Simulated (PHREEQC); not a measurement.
Dissolve 0.11 mol H2SO4, 3.5e-05 mol CaCl2 and 0.055 mol MgCl2 per kg of water at 25 °C. Closed to the air; pH follows from the charge balance.

Computed with PHREEQC (ion-association model, wateq4f.dat).

Q: Give the saturation index SI = log(IAP/K) of Epsomite (MgSO4:7H2O), Gypsum (CaSO4:2H2O), before anything precipitates. Which could form?

A: Epsomite -2.07; Gypsum -2.91. All of them are undersaturated. (pH 0.95.)

A positive SI says that a solid can form, not how fast.
